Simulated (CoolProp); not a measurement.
A single-stage vapour-compression cycle with the fluid: evaporating at 288.15 K (dew point), condensing at 349.15 K (bubble point), superheat 10 K, subcooling 0 K, compressor efficiency 0.85, no pressure losses. The same conditions are run with several fluids, on thermodynamics alone (safety and materials aside).

Computed with CoolProp (reference Helmholtz-energy equation of state of each fluid (R1234yf: Lemmon 2022; 1-butene: Lemmon 2005; propyne: Polt 1992; R1234ze(E): Thol 2016; n-pentane: Thol 2019; R1336mzz(E): Akasaka 2023)). The equations of Platzer and Polt are older, rougher fits.

```csv
fluid,cooling COP,pressure ratio,discharge temperature (K),refrigerating effect (kJ/kg),volumetric capacity (kJ/m³)
R1234yf,2.14,4.55,358.6,69.7,(withheld)
1-butene,2.93,5.06,361.7,238,1250
propyne,3.01,4.77,383.6,337,2560
R1234ze(E),2.51,5.06,(withheld),93.2,1720
n-pentane,3.01,(withheld),349.8,243,336
R1336mzz(E),2.58,6.43,349.1,79.8,748
```

Question: What belongs in the gaps?

Answer: 
- R1234yf, volumetric capacity (kJ/m³): 1860
- R1234ze(E), discharge temperature (K): 359.8
- n-pentane, pressure ratio: 7.15

The compression ends wet for: R1336mzz(E).
